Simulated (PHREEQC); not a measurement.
Part of a PHREEQC output (ion-association model, phreeqc.dat) (species under 1e-09 mol/kgw left out):

```
Initial solution 1.

-----------------------------Solution composition------------------------------

	Elements           Molality       Moles

	Ba                2.000e-05   2.000e-05
	Ca                8.120e-03   8.120e-03
	Cl                5.050e-05   5.050e-05  Charge balance
	K                 9.400e-04   9.400e-04
	Mg                5.870e-04   5.870e-04
	Na                2.320e-03   2.320e-03
	S(6)              1.180e-02   1.180e-02
	Zn                2.190e-06   2.190e-06

----------------------------Description of solution----------------------------

                                       pH  =   2.820
                                       pe  =   8.700
    Specific Conductance (µS/cm,  46°C)  = 3511
                        Density (g/cm³)  =   0.99124
                               Volume (L)  =   1.01042
                        Activity of water  =   1.000
                 Ionic strength (mol/kgw)  =   3.075e-02
                       Mass of water (kg)  =   1.000e+00
                 Total alkalinity (eq/kg)  =  -2.932e-03
                       Temperature (°C)  =  46.00
                  Electrical balance (eq)  =   8.426e-14
 Percent error, 100*(Cat-|An|)/(Cat+|An|)  =   0.00
                               Iterations  =   6
                                  Total H  = 1.110154e+02
                                  Total O  = 5.555342e+01

----------------------------Distribution of species----------------------------

                                               Log       Log       Log    mole V
   Species          Molality    Activity  Molality  Activity     Gamma  cm³/mol

   H+              1.742e-03   1.514e-03    -2.759    -2.820    -0.061      0.00
   H2O             5.551e+01   9.996e-01     1.744    -0.000     0.000     18.20
Ba            2.000e-05
   BaSO4           1.005e-05   1.012e-05    -4.998    -4.995     0.003     (0)
   Ba+2            9.954e-06   5.023e-06    -5.002    -5.299    -0.297    -11.41
Ca            8.120e-03
   Ca+2            5.656e-03   2.948e-03    -2.247    -2.531    -0.283    -17.66
   CaSO4           2.423e-03   2.441e-03    -2.616    -2.613     0.003      8.11
   CaHSO4+         4.074e-05   3.434e-05    -4.390    -4.464    -0.074     (0)
Cl            5.050e-05
   Cl-             5.050e-05   4.237e-05    -4.297    -4.373    -0.076     18.43
K             9.400e-04
   K+              9.045e-04   7.579e-04    -3.044    -3.120    -0.077      9.65
   KSO4-           3.547e-05   3.014e-05    -4.450    -4.521    -0.071     34.50
Mg            5.870e-04
   Mg+2            3.222e-04   1.708e-04    -3.492    -3.768    -0.276    -22.13
   MgSO4           2.648e-04   2.667e-04    -3.577    -3.574     0.003      6.45
Na            2.320e-03
   Na+             2.268e-03   1.919e-03    -2.644    -2.717    -0.073     -0.44
   NaSO4-          5.152e-05   4.377e-05    -4.288    -4.359    -0.071     13.98
S(6)          1.180e-02
   SO4-2           7.824e-03   4.019e-03    -2.107    -2.396    -0.289     16.65
   CaSO4           2.423e-03   2.441e-03    -2.616    -2.613     0.003      8.11
   HSO4-           1.149e-03   9.689e-04    -2.939    -3.014    -0.074     41.34
   MgSO4           2.648e-04   2.667e-04    -3.577    -3.574     0.003      6.45
   NaSO4-          5.152e-05   4.377e-05    -4.288    -4.359    -0.071     13.98
   CaHSO4+         4.074e-05   3.434e-05    -4.390    -4.464    -0.074     (0)
   KSO4-           3.547e-05   3.014e-05    -4.450    -4.521    -0.071     34.50
   BaSO4           1.005e-05   1.012e-05    -4.998    -4.995     0.003     (0)
   ZnSO4           7.709e-07   7.764e-07    -6.113    -6.110     0.003     19.13
   Zn(SO4)2-2      4.320e-08   2.181e-08    -7.365    -7.661    -0.297      1.18
Zn            2.190e-06
   Zn+2            1.376e-06   7.086e-07    -5.861    -6.150    -0.288    -26.17
   ZnSO4           7.709e-07   7.764e-07    -6.113    -6.110     0.003     19.13
   Zn(SO4)2-2      4.320e-08   2.181e-08    -7.365    -7.661    -0.297      1.18

------------------------------Saturation indices-------------------------------

  Phase               SI** log IAP   log K(319 K,   1 atm)

  Barite            1.98     -7.69   -9.67  BaSO4
  Gypsum           -0.32     -4.93   -4.61  CaSO4:2H2O
  H2(g)           -23.14    -26.27   -3.13  H2
  H2O(g)           -1.00     -0.00    1.00  H2O
  Halite           -8.68     -7.09    1.59  NaCl
  O2(g)           -30.49    -33.50   -3.01  O2
  Sylvite          -8.49     -7.49    1.00  KCl
  Zn(OH)2(e)      -12.01     -0.51   11.50  Zn(OH)2

**For a gas, SI = log10(fugacity). Fugacity = pressure * phi / 1 atm.
  For ideal gases, phi = 1.
```

### Question
What share of the Ba does its main species hold, and what mean charge does dissolved Ba carry?

### Answer
BaSO4 holds 50 % of the Ba; over all its species the charge per Ba is 1.00.

This is a speciation only: nothing precipitates in the calculation. Examples of supersaturated solids here: Barite. Others may be too. Away from 25 °C the constants follow the database's enthalpies or fits; those with neither stay at their 25 °C values. Rows of some solids may be left out of the saturation table. Solids whose constants lack an enthalpy keep their 25 °C log K in the table.
